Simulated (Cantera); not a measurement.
Input: 1 mol Ti, 1.6 mol H₂O, 88 mol N₂, at 1800 °C and 0.0100 bar.

Equilibrium computed with Cantera from the NASA thermochemical tables; the gas is ideal and each condensed phase is pure. Candidate condensed phases: H₂O, Ti, TiN, TiO, TiO₂, Ti₂O₃, Ti₃O₅, Ti₄O₇; 27 gas species. Mutual solubility and eutectic melting of coexisting phases are not modelled. The numbers say what is thermodynamically allowed, not how fast it happens.

Base state: N₂ 0.980, H₂ 0.0161, H 0.00334, TiO 8.29e-5, H₂O 5.46e-5, TiO₂ 1.65e-5 (mole fractions); condensed: Ti₂O₃(s) + Ti₃O₅(l).

What changes in the equilibrium state with this change: temperature from 1800 °C to 950 °C?


| species | before | after |
|---|---|---|
| N₂ | 0.980 | 0.982 |
| H₂ | 0.0161 | 0.0179 |
| H₂O | 5.46e-5 | 4.48e-6 |
| H | 0.00334 | 4.03e-7 |
| TiO | 8.29e-5 | <1e-9 |
| TiO₂ | 1.65e-5 | <1e-9 |
| Ti₂O₃(s), mol | 0.201 | 0 |
| Ti₃O₅(l), mol | 0.196 | 0 |
| TiN(s), mol | 0 | 0.0859 |
| Ti₄O₇(s), mol | 0 | 0.229 |
TiN: taken at fixed stoichiometry. Condensed phases not in the tables: Magnéli phases beyond Ti₄O₇.
